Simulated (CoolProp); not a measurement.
The fluid at 293.15 K and 0.0115 MPa is throttled through a valve to 0.0045 MPa with no heat exchange. The same conditions are run with several fluids, on thermodynamics alone (safety and materials aside).

The numbers come from the reference Helmholtz-energy equation of state of each fluid (n-pentane: Thol 2019; fluorine: de Reuck 1990; CHF3 (R23): Penoncello 2003; R227EA: Lemmon 2016; R115: Lemmon 2016) in CoolProp.

```
fluid       temperature change (K)  final density (kg/m³)
----------  ----------------------  ---------------------
n-pentane                     -0.2                  0.134
fluorine                      -0.0                 0.0702
CHF3 (R23)                    -0.1                  0.129
R227EA                        -0.1                  0.314
R115                          -0.1                  0.286
```
